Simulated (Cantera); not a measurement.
Feed: 1 mol CH2F2, 0.58 mol F2, at 2100 K and 0.00133 bar.

Method: chemical equilibrium by Gibbs-energy minimisation in Cantera with the NASA 1993 tables (ideal gas, pure condensed phases). Candidate condensed phases: C, C6H6, C7H8, C8H18; 95 gas species. Gases not in the tables: C2F6 and larger saturated fluorocarbons. Rates play no part.

### Question
What is the equilibrium state?

### Answer
| Item | Value |
|---|---|
| x(HF) | 0.732 |
| x(F) | 0.151 |
| x(CF2) | 0.0945 |
| x(CF4) | 0.0198 |
| x(CF3) | 0.00153 |
| x(CF) | 0.00112 |
| x(H) | 2.14e-5 |
| x(C2F2) | 1.40e-6 |
| n(C(graphite)) | 0.680 mol |
| gas amount | 2.731 mol |
